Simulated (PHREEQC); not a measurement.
Predominance of Ag at 40 °C: total Ag 5e-05 mol/kgw, S(6) 0.031, Cl 0.00035, in an inert sodium salt; pH is set by adding NaOH or an inert acid, and the ionic strength runs from 0.10 to 0.59 mol/kgw over the map. No CO2 enters from the air. The second axis is pe, inside the stability field of water, with full redox equilibrium. Only these solids could form: Cerargyrite, Ag2O, Ag2SO4, Acanthite, AgMetal.  Each point names the form that holds most of the Ag.

All values are PHREEQC results (ion-association model, wateq4f.dat), not measurements.

### Question
At pe = -4, how does the predominant form change with pH (grid from 5 to 13, step 1)?

### Answer
Acanthite (solid) at pH 5 to 7; AgMetal (solid) at pH 8 to 13.

### Question
At pe = 1, how does the predominant form change with pH (grid from 1 to 13, step 1)?

### Answer
Acanthite (solid) at pH 1 to 4; AgMetal (solid) at pH 5 to 13.

Phases and species missing from the database can't appear, and slow reactions may keep a real system off this map. Constants without temperature data keep their 25 °C values here. Bromine and chlorine redox is not in the database.
